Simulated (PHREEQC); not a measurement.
Part of a PHREEQC output (Pitzer model, pitzer.dat) (species under 1e-09 mol/kgw left out):

```
Initial solution 1.

-----------------------------Solution composition------------------------------

	Elements           Molality       Moles

	Ca                3.420e-03   3.420e-03
	Cl                7.600e-03   7.600e-03
	K                 7.600e-04   7.600e-04
	S(6)              3.400e-02   3.400e-02

----------------------------Description of solution----------------------------

                                       pH  =   1.416      Charge balance
                                       pe  =   4.000
    Specific Conductance (µS/cm,  25°C)  = 17520
                        Density (g/cm³)  =   0.99969
                               Volume (L)  =   1.00409
                        Activity of water  =   0.998
                 Ionic strength (mol/kgw)  =   7.254e-02
                       Mass of water (kg)  =   1.000e+00
                 Total alkalinity (eq/kg)  =  -6.800e-02
                       Temperature (°C)  =  25.00
                  Electrical balance (eq)  =  -8.223e-13
 Percent error, 100*(Cat-|An|)/(Cat+|An|)  =  -0.00
                               Iterations  =  16
                         Gamma iterations  =   4
                      Osmotic coefficient  =   0.89114
                         Density of water  =   0.99704
                                  Total H  = 1.110804e+02
                                  Total O  = 5.564222e+01

----------------------------Distribution of species----------------------------

                                                    MacInnes  MacInnes
                                MacInnes       Log       Log       Log    mole V
   Species          Molality    Activity  Molality  Activity     Gamma  cm³/mol

   H+              4.776e-02   3.837e-02    -1.321    -1.416    -0.095      0.00
   H2O             5.551e+01   9.985e-01     1.744    -0.001     0.000     18.07
Ca            3.420e-03
   Ca+2            3.420e-03   1.103e-03    -2.466    -2.957    -0.491    -17.52
Cl            7.600e-03
   Cl-             7.600e-03   6.007e-03    -2.119    -2.221    -0.102     18.30
K             7.600e-04
   K+              7.600e-04   6.060e-04    -3.119    -3.218    -0.098      9.20
S(6)          3.400e-02
   HSO4-           2.024e-02   1.640e-02    -1.694    -1.785    -0.092     40.49
   SO4-2           1.376e-02   4.486e-03    -1.861    -2.348    -0.487     15.59

------------------------------Saturation indices-------------------------------

  Phase               SI** log IAP   log K(298 K,   1 atm)

  Arcanite         -6.90     -8.78   -1.88  K2SO4
  Goergeyite       -5.94    -35.31  -29.37  K2Ca5(SO4)6H2O
  Gypsum           -0.71     -5.31   -4.60  CaSO4:2H2O
  H2O(g)           -1.50     -0.00    1.50  H2O
  Misenite        -39.87    -50.67  -10.81  K8H6(SO4)7
  Portlandite     -22.93    -28.12   -5.19  Ca(OH)2
  Sylvite          -6.34     -5.44    0.90  KCl
  Syngenite        -7.66    -14.09   -6.43  K2Ca(SO4)2:H2O

**For a gas, SI = log10(fugacity). Fugacity = pressure * phi / 1 atm.
  For ideal gases, phi = 1.
```

What share of the S does its main species hold, and what mean charge does dissolved S carry?

HSO4- holds 60 % of the S; over all its species the charge per S is -1.40.

Precipitation was switched off in this run. Rows of some solids may be left out of the saturation table. The pe isn't typed and stays at its default of 4, so the indices of metals, sulfur and redox gases mean little.
